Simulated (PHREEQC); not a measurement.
Part of a PHREEQC output (ion-association model, phreeqc.dat) (species under 1e-09 mol/kgw left out):

```
Initial solution 1.

-----------------------------Solution composition------------------------------

	Elements           Molality       Moles

	Cl                9.400e-03   9.400e-03
	Cu(2)             1.700e-01   1.700e-01
	N(5)              3.400e-01   3.400e-01

----------------------------Description of solution----------------------------

                                       pH  =   2.144      Charge balance
                                       pe  =   4.000
    Specific Conductance (µS/cm,  25°C)  = 29247
                        Density (g/cm³)  =   1.02293
                               Volume (L)  =   1.00909
                        Activity of water  =   0.991
                 Ionic strength (mol/kgw)  =   5.175e-01
                       Mass of water (kg)  =   1.000e+00
                 Total alkalinity (eq/kg)  =  -9.400e-03
                       Temperature (°C)  =  25.00
                  Electrical balance (eq)  =   6.659e-15
 Percent error, 100*(Cat-|An|)/(Cat+|An|)  =   0.00
                               Iterations  =   8
                                  Total H  = 1.110218e+02
                                  Total O  = 5.652622e+01

----------------------------Distribution of species----------------------------

                                               Log       Log       Log    mole V
   Species          Molality    Activity  Molality  Activity     Gamma  cm³/mol

   H+              9.400e-03   7.174e-03    -2.027    -2.144    -0.117      0.00
   H2O             5.551e+01   9.910e-01     1.744    -0.004     0.000     18.07
Cl            9.400e-03
   Cl-             8.447e-03   5.470e-03    -2.073    -2.262    -0.189     18.70
   CuCl+           9.498e-04   6.152e-04    -3.022    -3.211    -0.189      1.65
   CuCl2           1.604e-06   1.807e-06    -5.795    -5.743     0.052     31.02
Cu(2)         1.700e-01
   Cu+2            1.690e-01   4.179e-02    -0.772    -1.379    -0.607    -25.42
   CuCl+           9.498e-04   6.152e-04    -3.022    -3.211    -0.189      1.65
   CuCl2           1.604e-06   1.807e-06    -5.795    -5.743     0.052     31.02
   CuOH+           8.911e-08   5.772e-08    -7.050    -7.239    -0.189     (0)
   Cu2(OH)2+2      5.018e-09   1.458e-09    -8.299    -8.836    -0.537     (0)
N(5)          3.400e-01
   NO3-            3.400e-01   2.074e-01    -0.469    -0.683    -0.215     30.18

------------------------------Saturation indices-------------------------------

  Phase               SI** log IAP   log K(298 K,   1 atm)

  H2(g)           -12.34    -15.44   -3.10  H2
  H2O(g)           -1.51     -0.00    1.50  H2O
  O2(g)           -58.62    -61.51   -2.89  O2

**For a gas, SI = log10(fugacity). Fugacity = pressure * phi / 1 atm.
  For ideal gases, phi = 1.
```

Question: What share of the Cl does its main species hold, and what mean charge does dissolved Cl carry?

Answer: Cl- holds 90 % of the Cl; over all its species the charge per Cl is -0.80.

This is a speciation only: nothing precipitates in the calculation. Complexes and solids missing from the database can't appear. Rows of some solids may be left out of the saturation table. The pe isn't typed and stays at its default of 4, so the indices of metals, sulfur and redox gases mean little.
